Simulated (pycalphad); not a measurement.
Computed with pycalphad from the COST 507 light-alloy database (1999), at 1 atm. The database dates from 1999; later assessments differ in places, in temperatures and in the compounds included. Amounts are mole fractions of atoms.

### Question
Give the equilibrium state of Al-14.97N (wt.%) at 1502 °C.

### Answer
ALN, fraction 0.505, with 34.2 N wt.%; liquid, fraction 0.495, with 0.05 N wt.%.

### Question
Give the equilibrium state of Al-14.97N (wt.%) at 452 °C.

### Answer
```
T = 725.00 K, P = 101325 Pa, N = 1 mol of atoms
G = -99163 J/mol, H = -70426 J/mol, S = 39.64 J/(mol K)  (SER reference)
chemical potentials (J/mol): Al -26159, N -314482
phase             fraction      x(Al)       x(N)
ALN                 0.5064     0.5000     0.5000
FCC_A1              0.4936     1.0000      1e-14
```

Database names, with the compositions (at.%) that they take in these runs: ALN: Al 50 N 50. FCC_A1 is fcc.
